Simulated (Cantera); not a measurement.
A perfectly stirred reactor is fed with C2H4 : O2 : N2 = 0.024 : 0.022 : 1 (molar parts), equivalence ratio 3.3, at 1430 Torr; it is held at 1225 K, and followed from long to short residence time.

Cantera simulation using GRI-Mech 3.0 (53 species, 325 reactions); the numbers are that mechanism's predictions, not measurements. GRI-Mech 3.0 was tuned for natural gas; its chemistry of ethylene as a main component is partial and can be far from experiment. The temperature is held fixed by assumption; the heat of reaction is taken as removed at once.

Problem. What does this change do: temperature 1225 to 1350 K?

Solution. 
| quantity | before | after |
|---|---|---|
| x(C2H4) at τ = 0.490 s | 0.00297 | 0.00106 |
| x(O2) at τ = 0.490 s | 0.000781 | 0.000575 |
| x(HCO) at τ = 0.490 s | 8.69e-9 | 3.69e-9 |
| x(H) at τ = 0.490 s | 2.00e-6 | 4.31e-6 |
| x(OH) at τ = 0.490 s | 2.52e-8 | 6.18e-8 |
| x(C2H4) at τ = 45.0 ms | 0.00557 | 0.00236 |
| x(O2) at τ = 45.0 ms | 0.00222 | 0.00154 |
| x(HCO) at τ = 45.0 ms | 8.16e-8 | 3.66e-8 |
| x(H) at τ = 45.0 ms | 5.58e-6 | 1.27e-5 |
| x(OH) at τ = 45.0 ms | 2.18e-7 | 3.28e-7 |

Problem. What does this change do: temperature 1225 to 1525 K?

Solution. 
```tsv
quantity	before	after
x(C2H4) at τ = 0.490 s	0.00297	0.000219
x(O2) at τ = 0.490 s	0.000781	0.000292
x(HCO) at τ = 0.490 s	8.69e-9	1.37e-9
x(H) at τ = 0.490 s	2.00e-6	9.91e-6
x(OH) at τ = 0.490 s	2.52e-8	2.70e-7
x(C2H4) at τ = 45.0 ms	0.00557	0.000570
x(O2) at τ = 45.0 ms	0.00222	0.000881
x(HCO) at τ = 45.0 ms	8.16e-8	1.18e-8
x(H) at τ = 45.0 ms	5.58e-6	2.96e-5
x(OH) at τ = 45.0 ms	2.18e-7	1.06e-6
```
